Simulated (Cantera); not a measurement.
What does this Cantera script print?

```python
import numpy as np
import cantera as ct

gas_names = [...]  # 123 gases of nasa_gas.yaml made of C, H, O, Si
cond_names = """
    C(gr) C6H6(L) C7H8(L) C8H18(L),n-octa H2O(s) H2O(L) Si(cr) Si(L) SiC(b) SiO2(Lqz) SiO2(hqz) SiO2(L)
""".split()


# ... load() reads the species with a 1 bar reference pressure and builds the phases ...
atoms = {
    'SiC': {'Si': 1, 'C': 1},
    'O2': {'O': 2},
    'H2': {'H': 2},
}
top_T = {'C(gr)': 4500, 'SiC(b)': 3050}  # K; cautious upper limits of use, not melting points


# ... equilibrate(T, P, feed) seeds the gas with the atoms and calls Mixture.equilibrate('TP', solver="vcs", rtol=1e-11, max_steps=5000) ...
results = []
P = 3800  # Pa
for T in [1023, 1123, 1223, 1323, 1423, 1523, 1623, 1723, 1823, 1923, 2023, 2123]:
    for m in [0.0092, 0.038, 0.068, 0.097, 0.13, 0.16, 0.18, 0.21, 0.24, 0.27]:
        feed = {'SiC': 1, 'O2': m, 'H2': 120}  # mol
        mix = equilibrate(T, P, feed)
        results.append((T, P, feed, dict(zip(mix.species_names, mix.species_moles))))

for T, P, feed, n in results:
    print(f"{T:7g} {feed['O2']:10.4g}  " + (" + ".join(c for c in cond_names if n.get(c, 0) > 1e-12) or "gas only"))
```

Output:

```
   1023     0.0092  SiC(b) + SiO2(hqz)
   1023      0.038  SiC(b) + SiO2(hqz)
   1023      0.068  SiC(b) + SiO2(hqz)
   1023      0.097  SiC(b) + SiO2(hqz)
   1023       0.13  SiC(b) + SiO2(hqz)
   1023       0.16  SiC(b) + SiO2(hqz)
   1023       0.18  SiC(b) + SiO2(hqz)
   1023       0.21  SiC(b) + SiO2(hqz)
   1023       0.24  SiC(b) + SiO2(hqz)
   1023       0.27  SiC(b) + SiO2(hqz)
   1123     0.0092  SiC(b) + SiO2(hqz)
   1123      0.038  SiC(b) + SiO2(hqz)
   1123      0.068  SiC(b) + SiO2(hqz)
   1123      0.097  SiC(b) + SiO2(hqz)
   1123       0.13  SiC(b) + SiO2(hqz)
   1123       0.16  SiC(b) + SiO2(hqz)
   1123       0.18  C(gr) + SiC(b) + SiO2(hqz)
   1123       0.21  C(gr) + SiC(b) + SiO2(hqz)
   1123       0.24  C(gr) + SiC(b) + SiO2(hqz)
   1123       0.27  C(gr) + SiC(b) + SiO2(hqz)
   1223     0.0092  SiC(b) + SiO2(hqz)
   1223      0.038  SiC(b) + SiO2(hqz)
   1223      0.068  SiC(b) + SiO2(hqz)
   1223      0.097  SiC(b) + SiO2(hqz)
   1223       0.13  SiC(b) + SiO2(hqz)
   1223       0.16  SiC(b) + SiO2(hqz)
   1223       0.18  SiC(b) + SiO2(hqz)
   1223       0.21  SiC(b) + SiO2(hqz)
   1223       0.24  SiC(b) + SiO2(hqz)
   1223       0.27  SiC(b) + SiO2(hqz)
   1323     0.0092  SiC(b)
   1323      0.038  SiC(b) + SiO2(hqz)
   1323      0.068  SiC(b) + SiO2(hqz)
   1323      0.097  SiC(b) + SiO2(hqz)
   1323       0.13  SiC(b) + SiO2(hqz)
   1323       0.16  SiC(b) + SiO2(hqz)
   1323       0.18  SiC(b) + SiO2(hqz)
   1323       0.21  SiC(b) + SiO2(hqz)
   1323       0.24  SiC(b) + SiO2(hqz)
   1323       0.27  SiC(b) + SiO2(hqz)
   1423     0.0092  SiC(b)
   1423      0.038  SiC(b)
   1423      0.068  SiC(b)
   1423      0.097  SiC(b)
   1423       0.13  SiC(b)
   1423       0.16  SiC(b) + SiO2(hqz)
   1423       0.18  SiC(b) + SiO2(hqz)
   1423       0.21  SiC(b) + SiO2(hqz)
   1423       0.24  SiC(b) + SiO2(hqz)
   1423       0.27  SiC(b) + SiO2(hqz)
   1523     0.0092  SiC(b)
   1523      0.038  SiC(b)
   1523      0.068  SiC(b)
   1523      0.097  SiC(b)
   1523       0.13  SiC(b)
   1523       0.16  SiC(b)
   1523       0.18  SiC(b)
   1523       0.21  SiC(b)
   1523       0.24  SiC(b)
   1523       0.27  SiC(b)
   1623     0.0092  SiC(b)
   1623      0.038  SiC(b)
   1623      0.068  SiC(b)
   1623      0.097  SiC(b)
   1623       0.13  SiC(b)
   1623       0.16  SiC(b)
   1623       0.18  SiC(b)
   1623       0.21  SiC(b)
   1623       0.24  SiC(b)
   1623       0.27  SiC(b)
   1723     0.0092  SiC(b)
   1723      0.038  SiC(b)
   1723      0.068  SiC(b)
   1723      0.097  SiC(b)
   1723       0.13  SiC(b)
   1723       0.16  SiC(b)
   1723       0.18  SiC(b)
   1723       0.21  SiC(b)
   1723       0.24  SiC(b)
   1723       0.27  SiC(b)
   1823     0.0092  SiC(b)
   1823      0.038  SiC(b)
   1823      0.068  SiC(b)
   1823      0.097  SiC(b)
   1823       0.13  SiC(b)
   1823       0.16  SiC(b)
   1823       0.18  SiC(b)
   1823       0.21  SiC(b)
   1823       0.24  SiC(b)
   1823       0.27  SiC(b)
   1923     0.0092  SiC(b)
   1923      0.038  SiC(b)
   1923      0.068  SiC(b)
   1923      0.097  SiC(b)
   1923       0.13  SiC(b)
   1923       0.16  SiC(b)
   1923       0.18  SiC(b)
   1923       0.21  SiC(b)
   1923       0.24  SiC(b)
   1923       0.27  SiC(b)
   2023     0.0092  SiC(b)
   2023      0.038  SiC(b)
   2023      0.068  SiC(b)
   2023      0.097  SiC(b)
   2023       0.13  SiC(b)
   2023       0.16  SiC(b)
   2023       0.18  SiC(b)
   2023       0.21  SiC(b)
   2023       0.24  SiC(b)
   2023       0.27  SiC(b)
   2123     0.0092  SiC(b)
   2123      0.038  SiC(b)
   2123      0.068  SiC(b)
   2123      0.097  SiC(b)
   2123       0.13  SiC(b)
   2123       0.16  SiC(b)
   2123       0.18  SiC(b)
   2123       0.21  SiC(b)
   2123       0.24  SiC(b)
   2123       0.27  SiC(b)
```

Equilibrium computed with Cantera from the NASA thermochemical tables; the gas is ideal and each condensed phase is pure. Mutual solubility and eutectic melting of coexisting phases are not modelled. The tables hold silica as quartz up to 1696 K and as liquid above; real silica turns to tridymite and cristobalite and melts near 1996 K.
